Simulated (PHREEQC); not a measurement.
PHREEQC input (ion-association model, wateq4f.dat):

```
SOLUTION_SPECIES
  PO4-3 + 3H+ = H3PO4  # constants of phreeqc.dat
    -log_k 21.721
    -delta_h -10.1 kJ
SOLUTION 1
  temp 25
  units mol/kgw
  pH 7 charge
  P 0.012
  K 0.01214
  S(6) 0.0002
  Na 0.0004
  Cl 0.00014
END
```

Output (species under 1e-10 mol/kgw left out):

```
Initial solution 1.

-----------------------------Solution composition------------------------------

	Elements           Molality       Moles

	Cl                1.400e-04   1.400e-04
	K                 1.214e-02   1.214e-02
	Na                4.000e-04   4.000e-04
	P                 1.200e-02   1.200e-02
	S(6)              2.000e-04   2.000e-04

----------------------------Description of solution----------------------------

                                       pH  =   4.703      Charge balance
                                       pe  =   4.000
                        Activity of water  =   1.000
                 Ionic strength (mol/kgw)  =   1.279e-02
                       Mass of water (kg)  =   1.000e+00
                 Total alkalinity (eq/kg)  =  -3.220e-12
                       Temperature (°C)  =  25.00
                  Electrical balance (eq)  =   8.974e-12
 Percent error, 100*(Cat-|An|)/(Cat+|An|)  =   0.00
                               Iterations  =   9
                                  Total H  = 1.110364e+02
                                  Total O  = 5.555502e+01

----------------------------Distribution of species----------------------------

                                               Log       Log       Log    mole V
   Species          Molality    Activity  Molality  Activity     Gamma  cm³/mol

   H+              2.188e-05   1.981e-05    -4.660    -4.703    -0.043      0.00
   OH-             5.682e-10   5.052e-10    -9.245    -9.297    -0.051     (0)
   H2O             5.551e+01   9.996e-01     1.744    -0.000     0.000     18.07
Cl            1.400e-04
   Cl-             1.400e-04   1.245e-04    -3.854    -3.905    -0.051     (0)
K             1.214e-02
   K+              1.213e-02   1.079e-02    -1.916    -1.967    -0.051     (0)
   KSO4-           1.023e-05   9.156e-06    -4.990    -5.038    -0.048     (0)
   KHPO4-          7.858e-07   7.035e-07    -6.105    -6.153    -0.048     (0)
Na            4.000e-04
   Na+             3.997e-04   3.569e-04    -3.398    -3.447    -0.049     (0)
   NaSO4-          2.413e-07   2.160e-07    -6.617    -6.666    -0.048     (0)
   NaHPO4-         2.599e-08   2.327e-08    -7.585    -7.633    -0.048     (0)
P             1.200e-02
   H2PO4-          1.192e-02   1.067e-02    -1.924    -1.972    -0.048     (0)
   HPO4-2          5.234e-05   3.344e-05    -4.281    -4.476    -0.195     (0)
   H3PO4           3.102e-05   3.111e-05    -4.508    -4.507     0.001     (0)
   KHPO4-          7.858e-07   7.035e-07    -6.105    -6.153    -0.048     (0)
   NaHPO4-         2.599e-08   2.327e-08    -7.585    -7.633    -0.048     (0)
S(6)          2.000e-04
   SO4-2           1.893e-04   1.208e-04    -3.723    -3.918    -0.195     (0)
   KSO4-           1.023e-05   9.156e-06    -4.990    -5.038    -0.048     (0)
   HSO4-           2.606e-07   2.326e-07    -6.584    -6.633    -0.049     (0)
   NaSO4-          2.413e-07   2.160e-07    -6.617    -6.666    -0.048     (0)

------------------------------Saturation indices-------------------------------

  Phase               SI** log IAP   log K(298 K,   1 atm)

  H2(g)           -17.41    -20.56   -3.15  H2
  H2O(g)           -1.51     -0.00    1.51  H2O
  Halite           -8.93     -7.35    1.58  NaCl
  Mirabilite       -9.70    -10.81   -1.11  Na2SO4:10H2O
  O2(g)           -48.38    -51.27   -2.89  O2
  Thenardite      -10.63    -10.81   -0.18  Na2SO4

**For a gas, SI = log10(fugacity). Fugacity = pressure * phi / 1 atm.
  For ideal gases, phi = 1.
```

Precipitation was switched off in this run. Species that the database lacks are ignored. H3PO4, which wateq4f.dat lacks, is added to it with the constant of phreeqc.dat. Rows of some solids may be left out of the saturation table. The pe isn't typed and stays at its default of 4, so the indices of metals, sulfur and redox gases mean little.
